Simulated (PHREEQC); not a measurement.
Synthetic water in mmol/kgw, 25 °C, pH 2.48, pe 11.2:

```json
[
 {"constituent": "Na", "mmol/kgw": "0.746"},
 {"constituent": "K", "mmol/kgw": "4.29"},
 {"constituent": "Ca", "mmol/kgw": "9.51"},
 {"constituent": "Mg", "mmol/kgw": "7.95"},
 {"constituent": "Cl", "mmol/kgw": "3.67"},
 {"constituent": "S(6)", "mmol/kgw": "15.7"},
 {"constituent": "Sr", "mmol/kgw": "0.166"}
]
```

Valence states are taken as typed.

All values are PHREEQC results (ion-association model, phreeqc.dat), not measurements.

**Question.** Give the saturation index SI = log(IAP/K) of Sylvite (KCl), Celestite (SrSO4), Gypsum (CaSO4:2H2O), before anything precipitates. Which could form?

**Answer.** Sylvite -5.89; Celestite +0.03; Gypsum -0.28. Supersaturated: Celestite. (pH 2.48.)
